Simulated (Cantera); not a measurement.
Premixed flame

A freely propagating, adiabatic, planar premixed flame of 11.8 % CH4, 2.95 % H2, 17.9 % O2, 67.3 % N2, equivalence ratio 1.4, unburnt at 425 K and 78000 Pa; mixture-averaged transport, grid criteria slope 0.08 and curve 0.16, no radiation.

Computed with Cantera and GRI-Mech 3.0 (53 species, 325 reactions). Burning velocities carry a grid error of a few per cent, more on coarse grids.

```csv
z (mm),T (K),u (m/s),x CH4,x H2,x O2,x CH2O,x CO2,x H2O2
-2.04,425,0.456,0.118,0.0309,0.179,4.95e-8,1.41e-7,1.12e-8
-1.36,429,0.461,0.117,0.0338,0.178,1.10e-6,3.22e-6,1.72e-7
-1.02,445,0.480,0.116,0.0375,0.177,8.86e-6,2.72e-5,9.67e-7
-0.681,556,0.606,0.108,0.0448,0.169,0.000118,0.000414,6.44e-6
-0.341,1033,1.15,0.0740,0.0556,0.128,0.000789,0.00451,1.33e-5
-0.170,1432,1.61,0.0421,0.0611,0.0839,0.000938,0.0105,5.89e-6
0,1788,2.04,0.0127,0.0639,0.0370,0.000482,0.0194,1.13e-6
0.170,1959,2.24,0.00202,0.0627,0.0111,0.000134,0.0279,2.32e-7
0.341,2010,2.29,0.000300,0.0621,0.00297,2.86e-5,0.0338,5.93e-8
0.681,2031,2.31,1.21e-5,0.0630,0.000356,1.49e-6,0.0392,2.56e-8
1.36,2043,2.32,1.96e-7,0.0641,0.000131,2.71e-8,0.0414,1.87e-8
2.72,2056,2.33,<1e-8,0.0645,8.18e-5,<1e-8,0.0415,1.29e-8
5.45,2069,2.35,<1e-8,0.0648,4.08e-5,<1e-8,0.0413,<1e-8
```
x: mole fraction of selected species; z is measured from the peak of heat release.

| Property | Value |
|---|---|
| laminar burning velocity | 45.5 cm/s |
| thermal thickness | 0.681 mm |
| peak x(CH2O) | 0.000965 |
| peak x(H2O2) | 1.35e-5 |
| grid points | 148 |
